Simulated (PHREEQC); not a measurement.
Part of a PHREEQC output (ion-association model, wateq4f.dat) (species under 1e-09 mol/kgw left out):

```
Initial solution 1.

-----------------------------Solution composition------------------------------

	Elements           Molality       Moles

	Cl                6.900e-02   6.900e-02
	Cu(2)             1.200e-03   1.200e-03
	Fe(3)             2.300e-02   2.300e-02
	N(5)              4.800e-05   4.800e-05
	S(6)              1.200e-03   1.200e-03

----------------------------Description of solution----------------------------

                                       pH  =   2.143      Charge balance
                                       pe  =   4.000
                        Activity of water  =   0.998
                 Ionic strength (mol/kgw)  =   1.120e-01
                       Mass of water (kg)  =   1.000e+00
                 Total alkalinity (eq/kg)  =  -4.605e-02
                       Temperature (°C)  =  25.00
                  Electrical balance (eq)  =   2.392e-10
 Percent error, 100*(Cat-|An|)/(Cat+|An|)  =   0.00
                               Iterations  =  11
                                  Total H  = 1.110301e+02
                                  Total O  = 5.551997e+01

----------------------------Distribution of species----------------------------

                                               Log       Log       Log    mole V
   Species          Molality    Activity  Molality  Activity     Gamma  cm³/mol

   H+              8.771e-03   7.199e-03    -2.057    -2.143    -0.086      0.00
   H2O             5.551e+01   9.984e-01     1.744    -0.001     0.000     18.07
Cl            6.900e-02
   Cl-             6.269e-02   4.739e-02    -1.203    -1.324    -0.122     (0)
   FeCl+2          5.196e-03   1.884e-03    -2.284    -2.725    -0.441     (0)
   FeCl2+          5.147e-04   3.988e-04    -3.288    -3.399    -0.111     (0)
   CuCl+           7.287e-05   5.546e-05    -4.137    -4.256    -0.119     (0)
   FeCl3           1.842e-06   1.890e-06    -5.735    -5.724     0.011     (0)
   CuCl2           1.376e-06   1.411e-06    -5.862    -5.850     0.011     (0)
Cu(2)         1.200e-03
   Cu+2            1.121e-03   4.349e-04    -2.950    -3.362    -0.411     (0)
   CuCl+           7.287e-05   5.546e-05    -4.137    -4.256    -0.119     (0)
   CuSO4           4.475e-06   4.592e-06    -5.349    -5.338     0.011     (0)
   CuCl2           1.376e-06   1.411e-06    -5.862    -5.850     0.011     (0)
Fe(3)         2.300e-02
   Fe+3            7.792e-03   1.317e-03    -2.108    -2.880    -0.772     (0)
   FeCl+2          5.196e-03   1.884e-03    -2.284    -2.725    -0.441     (0)
   FeOH+2          3.252e-03   1.179e-03    -2.488    -2.928    -0.441     (0)
   Fe2(OH)2+4      2.213e-03   3.742e-05    -2.655    -4.427    -1.772     (0)
   FeSO4+          9.622e-04   7.467e-04    -3.017    -3.127    -0.110     (0)
   FeCl2+          5.147e-04   3.988e-04    -3.288    -3.399    -0.111     (0)
   Fe3(OH)4+5      2.485e-04   4.234e-07    -3.605    -6.373    -2.769     (0)
   Fe(OH)2+        6.930e-05   5.415e-05    -4.159    -4.266    -0.107     (0)
   FeHSO4+2        3.992e-05   1.439e-05    -4.399    -4.842    -0.443     (0)
   FeCl3           1.842e-06   1.890e-06    -5.735    -5.724     0.011     (0)
   Fe(SO4)2-       1.090e-06   8.449e-07    -5.962    -6.073    -0.111     (0)
N(5)          4.800e-05
   NO3-            4.800e-05   3.572e-05    -4.319    -4.447    -0.128     (0)
S(6)          1.200e-03
   FeSO4+          9.622e-04   7.467e-04    -3.017    -3.127    -0.110     (0)
   SO4-2           1.441e-04   5.172e-05    -3.841    -4.286    -0.445     (0)
   HSO4-           4.708e-05   3.620e-05    -4.327    -4.441    -0.114     (0)
   FeHSO4+2        3.992e-05   1.439e-05    -4.399    -4.842    -0.443     (0)
   CuSO4           4.475e-06   4.592e-06    -5.349    -5.338     0.011     (0)
   Fe(SO4)2-       1.090e-06   8.449e-07    -5.962    -6.073    -0.111     (0)

------------------------------Saturation indices-------------------------------

  Phase               SI** log IAP   log K(298 K,   1 atm)

  Antlerite       -14.09     -5.80    8.29  Cu3(OH)4SO4
  Atacamite        -8.96     -1.62    7.34  Cu2(OH)3Cl
  Brochantite     -20.22     -4.88   15.34  Cu4(OH)6SO4
  Chalcanthite     -5.01     -7.65   -2.64  CuSO4:5H2O
  Cu(OH)2          -7.72      0.92    8.64  Cu(OH)2
  Cu2(OH)3NO3     -13.98     -4.74    9.24  Cu2(OH)3NO3
  CuOCuSO4        -18.25     -6.72   11.53  CuO:CuSO4
  CuSO4           -10.66     -7.65    3.01  CuSO4
  Fe(OH)2.7Cl.3     5.55      2.51   -3.04  Fe(OH)2.7Cl0.3
  Fe(OH)3(a)       -1.35      3.55    4.89  Fe(OH)3
  Goethite          4.55      3.55   -1.00  FeOOH
  H2(g)           -12.29    -15.44   -3.15  H2
  H2O(g)           -1.51     -0.00    1.51  H2O
  Hematite         11.10      7.09   -4.01  Fe2O3
  JarositeH        -1.12     -6.51   -5.39  (H3O)Fe3(SO4)2(OH)6
  Langite         -21.67     -4.88   16.79  Cu4(OH)6SO4:H2O
  Maghemite         0.71      7.09    6.39  Fe2O3
  Melanothallite   -9.74     -6.01    3.73  CuCl2
  O2(g)           -58.62    -61.51   -2.89  O2
  Tenorite         -6.70      0.92    7.62  CuO

**For a gas, SI = log10(fugacity). Fugacity = pressure * phi / 1 atm.
  For ideal gases, phi = 1.
```

### Question
What share of the Fe does its main species hold, and what mean charge does dissolved Fe carry?

### Answer
Fe+3 holds 34 % of the Fe; over all its species the charge per Fe is 2.26.

This is a speciation only: nothing precipitates in the calculation. Saturation is exceeded, for instance for Hematite (slow to form), Goethite (slow to form); the values hold only as long as no solid forms. Species that the database lacks are ignored. Rows of some solids may be left out of the saturation table. The pe isn't typed and stays at its default of 4, so the indices of metals, sulfur and redox gases mean little.
